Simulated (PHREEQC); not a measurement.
0.015 g of hydrous ferric oxide (600 m²/g; 0.2 weak and 0.005 strong sites per Fe, Dzombak-Morel constants, diffuse double layer) in 1 kg of water with 0.3 mol/kgw of an inert sodium salt and 0.016 mmol/kgw CdCl2, at 25 °C; the pH is set by adding NaOH or the inert anion's acid. Oxygen alone is held at its pressure in air (log pO2 = -0.68). CO2 from the air is kept out. Nothing may precipitate in this run.

The numbers come from PHREEQC with the ion-association model, wateq4f.dat.

| pH | Cd sorbed (%) | surface charge σ (C/m²) | surface potential ψ (mV) |
|---|---|---|---|
| 3 | 0.0 | 0.368 | 126 |
| 3.38 | 0.0 | 0.365 | 125 |
| 3.75 | 0.0 | 0.357 | 124 |
| 4.12 | 0.0 | 0.343 | 122 |
| 4.5 | 0.0 | 0.318 | 118 |
| 4.88 | 0.0 | ___ | 112 |
| 5.25 | 0.1 | 0.240 | 104 |
| 5.62 | 0.3 | 0.196 | 94 |
| 6 | 1.2 | ___ | 83 |
| 6.38 | 3.1 | 0.118 | 70 |
| 6.75 | 4.9 | 0.087 | 57 |
| 7.12 | 7.0 | 0.061 | 44 |
| 7.5 | 12.7 | 0.040 | 30 |
| 7.88 | 26.2 | 0.026 | 20 |
| 8.25 | 44.8 | 0.017 | ___ |
| 8.62 | 62.8 | 0.010 | 8 |
| 9 | 77.0 | 0.002 | 2 |

Task: Complete the blanks.

Result: 
- 4.88, surface charge σ (C/m²): 0.282
- 6, surface charge σ (C/m²): 0.155
- 8.25, surface potential ψ (mV): 14

The oxide is taken as insoluble; below pH 4 it would dissolve.
